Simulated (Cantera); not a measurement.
Cantera with NASA thermochemical tables; ideal gases at 1 bar, condensed phases pure. Values are per mole of reaction as written; species without (g) are pure solids or liquids, kept so even where they would boil at 1 bar.

**Question.** Between 425 and 550 K, where is each reaction favourable under standard conditions?
- 3 TiCl₂ → 2 TiCl₃ + Ti
- Ti + TiCl₄ → 2 TiCl₂
- TiCl₄(g) → TiCl₃ + Cl(g)

**Answer.** 
- 3 TiCl₂ → 2 TiCl₃ + Ti: ΔG° is 82 kJ at 425 K and 76 kJ at 550 K; it stays positive (K < 1). ΔH° is 104 kJ and ΔS° 51 J/K at 550 K.
- Ti + TiCl₄ → 2 TiCl₂: ΔG° is -180 kJ at 425 K and -165 kJ at 550 K; it stays negative (K > 1). ΔH° is -233 kJ and ΔS° -124 J/K at 550 K.
- TiCl₄(g) → TiCl₃ + Cl(g): ΔG° is 183 kJ at 425 K and 188 kJ at 550 K; it stays positive (K < 1). ΔH° is 168 kJ and ΔS° -37 J/K at 550 K.
